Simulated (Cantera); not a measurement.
Source: NASA polynomial tables (part measured, part estimated), evaluated in Cantera. Values are per mole of reaction as written; species without (g) are pure solids or liquids, kept so even where they would boil at 1 bar.

Problem. Between 2075 and 2475 K, where is each reaction favourable under standard conditions?
- SrO + F2(g) ⇌ O(g) + SrF2

Solution. 
- SrO + F2(g) ⇌ O(g) + SrF2: ΔG° is -389 kJ at 2075 K and -407 kJ at 2475 K; it stays negative (K > 1). ΔH° is -294 kJ and ΔS° 46 J/K at 2475 K.
